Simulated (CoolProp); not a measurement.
A single-stage vapour-compression cycle with the fluid: evaporating at 256.15 K (dew point), condensing at 323.15 K (bubble point), superheat 10 K, subcooling 2 K, compressor efficiency 0.7, no pressure losses. The same conditions are run with several fluids, on thermodynamics alone (safety and materials aside).

The numbers come from the reference Helmholtz-energy equation of state of each fluid (R115: Lemmon 2016; R507A: Lemmon 2003; R407C: Lemmon 2003; R404A: Lemmon 2003; isobutene: Lemmon 2005; CF3OCH3 (HFE-143m): Akasaka 2012) in CoolProp. Blends and air are pseudo-pure fits.

```
fluid               cooling COP  pressure ratio  discharge temperature (K)  refrigerating effect (kJ/kg)  volumetric capacity (kJ/m³)
------------------  -----------  --------------  -------------------------  ----------------------------  ---------------------------
R115                 (withheld)      (withheld)                      334.3                          53.1                          989
R507A                      1.57            6.73                      352.5                          88.6                         1530
R407C                      1.64            9.12                 (withheld)                           136                         1370
R404A                (withheld)            6.88                      353.8                          92.1                         1500
isobutene                  2.02            9.07                      354.3                           264                          463
CF3OCH3 (HFE-143m)         1.86            8.39                 (withheld)                    (withheld)                          796
```

Problem. Fill in the missing entries.

Solution. 
- R115, cooling COP: 1.49
- R115, pressure ratio: 6.67
- R407C, discharge temperature (K): 380.4
- R404A, cooling COP: 1.58
- CF3OCH3 (HFE-143m), discharge temperature (K): 352.1
- CF3OCH3 (HFE-143m), refrigerating effect (kJ/kg): 125
